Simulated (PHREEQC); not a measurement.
# Copper plating or etch bath: speciation

A solution holds 0.0002 mol/kgw CuSO4, 7.3e-07 mol/kgw HNO3 and 0.00027 mol/kgw FeCl3, at 5.2 °C. Closed to the air; pH follows from the charge balance.

All values are PHREEQC results (ion-association model, phreeqc.dat), not measurements.

### Question
Give the saturation index SI = log(IAP/K) of Hematite (Fe2O3), Goethite (FeOOH), before anything precipitates. Which could form?

### Answer
Hematite +14.28; Goethite +6.18. Supersaturated: Hematite, Goethite. (pH 3.56.)

Away from 25 °C the constants follow the database's enthalpies or fits; those with neither stay at their 25 °C values.

A positive SI says that a solid can form, not how fast.
